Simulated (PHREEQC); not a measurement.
PHREEQC input (ion-association model, phreeqc.dat):

```
SOLUTION 1
  temp 25
  units mol/kgw
  pH 7 charge
  F 0.4716
  N(-3) 0.0038
  Si 0.044
  S(6) 0.0054
END
```

Output (species under 1e-12 mol/kgw left out):

```
Initial solution 1.

-----------------------------Solution composition------------------------------

	Elements           Molality       Moles

	F                 4.716e-01   4.716e-01
	N(-3)             3.800e-03   3.800e-03
	S(6)              5.400e-03   5.400e-03
	Si                4.400e-02   4.400e-02

----------------------------Description of solution----------------------------

                                       pH  =   1.112      Charge balance
                                       pe  =   4.000
    Specific Conductance (µS/cm,  25°C)  = 27637
                        Density (g/cm³)  =   1.00335
                               Volume (L)  =   1.00771
                        Activity of water  =   0.994
                 Ionic strength (mol/kgw)  =   1.443e-01
                       Mass of water (kg)  =   1.000e+00
                 Total alkalinity (eq/kg)  =  -4.786e-01
                       Temperature (°C)  =  25.00
                  Electrical balance (eq)  =  -3.258e-10
 Percent error, 100*(Cat-|An|)/(Cat+|An|)  =  -0.00
                               Iterations  =  27
                                  Total H  = 1.113302e+02
                                  Total O  = 5.552782e+01

----------------------------Distribution of species----------------------------

                                               Log       Log       Log    mole V
   Species          Molality    Activity  Molality  Activity     Gamma  cm³/mol

   H+              9.523e-02   7.718e-02    -1.021    -1.112    -0.091      0.00
   H2O             5.551e+01   9.940e-01     1.744    -0.003     0.000     18.07
F             4.716e-01
   HF              2.014e-01   2.082e-01    -0.696    -0.682     0.014     12.50
   SiF6-2          4.400e-02   1.466e-02    -1.357    -1.834    -0.477     43.89
   F-              2.453e-03   1.798e-03    -2.610    -2.745    -0.135     -0.99
   HF2-            1.886e-03   1.437e-03    -2.724    -2.843    -0.118     22.39
N(-3)         3.800e-03
   NH4+            3.781e-03   2.691e-03    -2.422    -2.570    -0.148     18.21
   NH4SO4-         1.900e-05   1.447e-05    -4.721    -4.840    -0.118     38.29
   NH3             1.922e-11   1.987e-11   -10.716   -10.702     0.014     24.42
S(6)          5.400e-03
   HSO4-           4.112e-03   3.131e-03    -2.386    -2.504    -0.118     40.59
   SO4-2           1.269e-03   4.173e-04    -2.897    -3.380    -0.483     15.83
   NH4SO4-         1.900e-05   1.447e-05    -4.721    -4.840    -0.118     38.29
Si            4.400e-02
   SiF6-2          4.400e-02   1.466e-02    -1.357    -1.834    -0.477     43.89
   H4SiO4          7.618e-12   7.876e-12   -11.118   -11.104     0.014     52.08

------------------------------Saturation indices-------------------------------

  Phase               SI** log IAP   log K(298 K,   1 atm)

  Chalcedony       -7.55    -11.10   -3.55  SiO2
  H2(g)           -10.27    -13.37   -3.10  H2
  H2O(g)           -1.51     -0.00    1.50  H2O
  NH3(g)          -12.50    -10.70    1.80  NH3
  O2(g)           -62.74    -65.64   -2.89  O2
  Quartz           -7.12    -11.10   -3.98  SiO2
  SiO2(a)          -8.39    -11.10   -2.71  SiO2

**For a gas, SI = log10(fugacity). Fugacity = pressure * phi / 1 atm.
  For ideal gases, phi = 1.
```

This is a speciation only: nothing precipitates in the calculation. Species that the database lacks are ignored. SiF6-2 is the database's only silicon fluoride. Rows of some solids may be left out of the saturation table. The pe isn't typed and stays at its default of 4, so the indices of metals, sulfur and redox gases mean little. The printed conductance leaves out ions that have no diffusion coefficient in the database.
